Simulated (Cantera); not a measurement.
Source: NASA polynomial tables (part measured, part estimated), evaluated in Cantera. Values are per mole of reaction as written; species without (g) are pure solids or liquids, kept so even where they would boil at 1 bar. VN, VO: taken at fixed stoichiometry.

NO2(g) + VO = VN + 3 O(g)

| T (K) | ΔH° (kJ) | ΔS° (J/K) | ΔG° (kJ) | log10 K | condensed phases |
|---|---|---|---|---|---|
| 1375 | … | … | … | … | VO(s), VN(s) |
| 1475 | 935.6 | 256.7 | 557.0 | -19.72 | VO(s), VN(s) |
| 1575 | … | … | … | … | VO(s), VN(s) |
| 1675 | 934.9 | 256.3 | 505.6 | -15.77 | VO(s), VN(s) |
| 1775 | … | … | … | … | VO(s), VN(s) |
| 1875 | 933.8 | 255.6 | 454.5 | -12.66 | VO(s), VN(s) |
| 1975 | 933.1 | 255.3 | 428.9 | -11.34 | VO(s), VN(s) |
| 2075 | … | … | … | … | VO(l), VN(s) |
| 2175 | 878.7 | 228.9 | 380.8 | -9.15 | VO(l), VN(s) |

Task: What belongs in the gaps?

Result: 
- 1375, ΔH° (kJ): 935.8
- 1375, ΔS° (J/K): 256.9
- 1375, ΔG° (kJ): 582.6
- 1375, log10 K: -22.13
- 1575, ΔH° (kJ): 935.3
- 1575, ΔS° (J/K): 256.5
- 1575, ΔG° (kJ): 531.3
- 1575, log10 K: -17.62
- 1775, ΔH° (kJ): 934.4
- 1775, ΔS° (J/K): 256.0
- 1775, ΔG° (kJ): 480.0
- 1775, log10 K: -14.13
- 2075, ΔH° (kJ): 878.1
- 2075, ΔS° (J/K): 228.6
- 2075, ΔG° (kJ): 403.7
- 2075, log10 K: -10.16
